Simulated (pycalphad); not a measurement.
An equivalent pycalphad script:

```python
from pycalphad import Database, equilibrium, calculate, variables as v
import numpy as np
db = Database('COST507.tdb')
comps = ['SI', 'MN', 'VA']
phases = ['BCC_A2', 'CBCC_A12', 'CUB_A13', 'DIAMOND_A4', 'FCC_A1', 'LIQUID', 'MN11SI19', 'MN3SI', 'MN5SI3', 'MN6SI', 'MN9SI2', 'MNSI']
eq = equilibrium(db, comps, phases, {v.X('MN'): 0.419, v.T: np.arange(2350, 499, -50), v.P: 101325, v.N: 1}, output=['HM', 'SM'])
```

CALPHAD calculation (pycalphad, COST 507 light-alloy database (1999)), 1 atm. No gas phase is included, though pure Mn would boil below 2350 K. The database dates from 1999; later assessments differ in places, in temperatures and in the compounds included. Amounts are mole fractions of atoms. Diffusion is slow at the low end, where real alloys seldom reach equilibrium.

Results at three of the temperatures:

```
T = 2000.00 K, P = 101325 Pa, N = 1 mol of atoms
G = -145679 J/mol, H = 58716 J/mol, S = 102.20 J/(mol K)  (SER reference)
chemical potentials (J/mol): Si -113614, Mn -190140
phase             fraction      x(Si)      x(Mn)
LIQUID              1.0000     0.5810     0.4190
```

```
T = 1400.00 K, P = 101325 Pa, N = 1 mol of atoms
G = -88833 J/mol, H = 5880 J/mol, S = 67.65 J/(mol K)  (SER reference)
chemical potentials (J/mol): Si -53975, Mn -137168
phase             fraction      x(Si)      x(Mn)
MN11SI19            0.6075     0.6333     0.3667
MNSI                0.3925     0.5000     0.5000
```

```
T = 1250.00 K, P = 101325 Pa, N = 1 mol of atoms
G = -78941 J/mol, H = 1304 J/mol, S = 64.20 J/(mol K)  (SER reference)
chemical potentials (J/mol): Si -47155, Mn -123018
phase             fraction      x(Si)      x(Mn)
MN11SI19            0.6075     0.6333     0.3667
MNSI                0.3925     0.5000     0.5000
```

Changes of the phase set, refined by bisection:

```
T (K)    phases above     phases below
------  -------------  ---------------
1499.0         LIQUID    LIQUID + MNSI
1423.4  LIQUID + MNSI  MN11SI19 + MNSI
```

Database names, with the compositions (at.%) that they take in these runs: MNSI: Si 50 Mn 50; MN11SI19: Si 63 Mn 37.
